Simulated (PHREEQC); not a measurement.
Part of a PHREEQC output (ion-association model, phreeqc.dat) (species under 1e-09 mol/kgw left out):

```
Initial solution 1.

-----------------------------Solution composition------------------------------

	Elements           Molality       Moles

	C(4)              2.356e-04   2.356e-04  Equilibrium with CO2(g)
	Cl                2.642e-02   2.642e-02
	Cu(2)             1.800e-03   1.800e-03
	Na                3.200e-04   3.200e-04

----------------------------Description of solution----------------------------

                                       pH  =   1.706      Charge balance
                                       pe  =   4.000
    Specific Conductance (µS/cm,  40°C)  = 12246
                        Density (g/cm³)  =   0.99285
                               Volume (L)  =   1.00830
                        Activity of water  =   0.999
                 Ionic strength (mol/kgw)  =   2.796e-02
                       Mass of water (kg)  =   1.000e+00
                 Total alkalinity (eq/kg)  =  -2.250e-02
                       Total CO2 (mol/kg)  =   2.356e-04
                       Temperature (°C)  =  40.00
                  Electrical balance (eq)  =   1.173e-17
 Percent error, 100*(Cat-|An|)/(Cat+|An|)  =   0.00
                               Iterations  =   8
                                  Total H  = 1.110349e+02
                                  Total O  = 5.550669e+01

----------------------------Distribution of species----------------------------

                                               Log       Log       Log    mole V
   Species          Molality    Activity  Molality  Activity     Gamma  cm³/mol

   H+              2.250e-02   1.966e-02    -1.648    -1.706    -0.058      0.00
   H2O             5.551e+01   9.991e-01     1.744    -0.000     0.000     18.16
C(4)          2.356e-04
   CO2             2.356e-04   2.371e-04    -3.628    -3.625     0.003     35.16
   HCO3-           7.095e-09   6.074e-09    -8.149    -8.217    -0.067     25.66
   CuHCO3+         3.262e-09   2.772e-09    -8.487    -8.557    -0.071     (0)
   (CO2)2          1.615e-09   1.625e-09    -8.792    -8.789     0.003     70.32
Cl            2.642e-02
   Cl-             2.629e-02   2.225e-02    -1.580    -1.653    -0.072     18.43
   CuCl+           1.294e-04   1.097e-04    -3.888    -3.960    -0.072     -2.40
   CuCl2           1.520e-06   1.530e-06    -5.818    -5.815     0.003     45.31
Cu(2)         1.800e-03
   Cu+2            1.669e-03   9.106e-04    -2.778    -3.041    -0.263    -26.43
   CuCl+           1.294e-04   1.097e-04    -3.888    -3.960    -0.072     -2.40
   CuCl2           1.520e-06   1.530e-06    -5.818    -5.815     0.003     45.31
   CuHCO3+         3.262e-09   2.772e-09    -8.487    -8.557    -0.071     (0)
Na            3.200e-04
   Na+             3.200e-04   2.729e-04    -3.495    -3.564    -0.069     -0.65

------------------------------Saturation indices-------------------------------

  Phase               SI** log IAP   log K(313 K,   1 atm)

  CO2(g)           -2.00     -3.63   -1.63  CO2	 Pressure   0.0 atm, phi 1.000
  H2(g)           -11.50    -14.62   -3.13  H2
  H2O(g)           -1.14     -0.00    1.14  H2O
  Halite           -6.80     -5.22    1.58  NaCl
  O2(g)           -55.54    -58.52   -2.98  O2

**For a gas, SI = log10(fugacity). Fugacity = pressure * phi / 1 atm.
  For ideal gases, phi = 1.
```

Problem. What share of the Cu does its main species hold, and what mean charge does dissolved Cu carry?

Solution. Cu+2 holds 93 % of the Cu; over all its species the charge per Cu is 1.93.

This is a speciation only: nothing precipitates in the calculation. Away from 25 °C the constants follow the database's enthalpies or fits; those with neither stay at their 25 °C values. Rows of some solids may be left out of the saturation table. The pe isn't typed and stays at its default of 4, so the indices of metals, sulfur and redox gases mean little. Solids whose constants lack an enthalpy keep their 25 °C log K in the table.
